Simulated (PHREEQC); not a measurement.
1.2 mol of Quartz (SiO2) reacts with 1 kg of water at 25 °C by the database's rate law, with 12 m² per mol, salt factor 1. Oxygen alone is held at its pressure in air (log pO2 = -0.68). CO2 from the air is kept out. Precipitation was switched off in this run.

The numbers come from PHREEQC with the ion-association model, phreeqc.dat.

Problem. Predict dissolved Si (mol/kgw), SI of Quartz at time (s) = 5.00e7, 8.00e8.

Solution. 
```
time (s)  dissolved Si (mol/kgw)  SI of Quartz
--------  ----------------------  ------------
5.00e7                   1.37e-5         -0.88
8.00e8                   9.35e-5         -0.05
```
